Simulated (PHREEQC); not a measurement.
Part of a PHREEQC output (ion-association model, phreeqc.dat) (species under 1e-09 mol/kgw left out):

```
Initial solution 1.

-----------------------------Solution composition------------------------------

	Elements           Molality       Moles

	C(4)              3.559e-04   3.559e-04  Equilibrium with CO2(g)
	Na                1.765e-04   1.765e-04
	P                 1.700e-04   1.700e-04

----------------------------Description of solution----------------------------

                                       pH  =   5.007      Charge balance
                                       pe  =   4.000
    Specific Conductance (µS/cm,  25°C)  = 18
                        Density (g/cm³)  =   0.99706
                               Volume (L)  =   1.00298
                        Activity of water  =   1.000
                 Ionic strength (mol/kgw)  =   1.876e-04
                       Mass of water (kg)  =   1.000e+00
                 Total alkalinity (eq/kg)  =   6.500e-06
                       Total CO2 (mol/kg)  =   3.559e-04
                       Temperature (°C)  =  25.00
                  Electrical balance (eq)  =   4.652e-14
 Percent error, 100*(Cat-|An|)/(Cat+|An|)  =   0.00
                               Iterations  =   8
                                  Total H  = 1.110128e+02
                                  Total O  = 5.550762e+01

----------------------------Distribution of species----------------------------

                                               Log       Log       Log    mole V
   Species          Molality    Activity  Molality  Activity     Gamma  cm³/mol

   H+              9.996e-06   9.843e-06    -5.000    -5.007    -0.007      0.00
   OH-             1.045e-09   1.028e-09    -8.981    -8.988    -0.007     -4.13
   H2O             5.551e+01   1.000e+00     1.744    -0.000     0.000     18.07
C(4)          3.559e-04
   CO2             3.402e-04   3.403e-04    -3.468    -3.468     0.000     34.43
   HCO3-           1.562e-05   1.538e-05    -4.806    -4.813    -0.007     24.66
   (CO2)2          2.125e-09   2.125e-09    -8.673    -8.673     0.000     68.87
   NaHCO3          1.502e-09   1.502e-09    -8.823    -8.823     0.000      1.80
Na            1.765e-04
   Na+             1.765e-04   1.737e-04    -3.753    -3.760    -0.007     -1.50
   NaHCO3          1.502e-09   1.502e-09    -8.823    -8.823     0.000      1.80
P             1.700e-04
   H2PO4-          1.686e-04   1.660e-04    -3.773    -3.780    -0.007     33.19
   HPO4-2          1.115e-06   1.047e-06    -5.953    -5.980    -0.027      6.64
   H3PO4           2.406e-07   2.406e-07    -6.619    -6.619     0.000     47.41

------------------------------Saturation indices-------------------------------

  Phase               SI** log IAP   log K(298 K,   1 atm)

  CO2(g)           -2.00     -3.47   -1.47  CO2	 Pressure   0.0 atm, phi 1.000
  H2(g)           -18.06    -21.16   -3.10  H2
  H2O(g)           -1.50     -0.00    1.50  H2O
  O2(g)           -47.16    -50.05   -2.89  O2

**For a gas, SI = log10(fugacity). Fugacity = pressure * phi / 1 atm.
  For ideal gases, phi = 1.
```

Question: What share of the C does its main species hold, and what mean charge does dissolved C carry?

Answer: CO2 holds 96 % of the C; over all its species the charge per C is -0.04.

This is a speciation only: nothing precipitates in the calculation. Species that the database lacks are ignored. Rows of some solids may be left out of the saturation table. The pe isn't typed and stays at its default of 4, so the indices of metals, sulfur and redox gases mean little.
